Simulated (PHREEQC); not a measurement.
Dissolve 0.00021 mol/kgw H2S and 0.069 mol/kgw ZnCl2 at 25 °C. Closed to the air; pH follows from the charge balance.

Equilibrium calculation in PHREEQC: ion-association model, wateq4f.dat.

Q: Give the saturation index SI = log(IAP/K) of Zn(OH)2-e (Zn(OH)2), Sphalerite (ZnS), Zincite(c) (ZnO), ZnS(a) (ZnS), before anything precipitates. Which could form?

A: Zn(OH)2-e -5.63; Sphalerite +5.10; Zincite(c) -5.27; ZnS(a) +2.53. Supersaturated: Sphalerite, ZnS(a). (pH 3.78.)
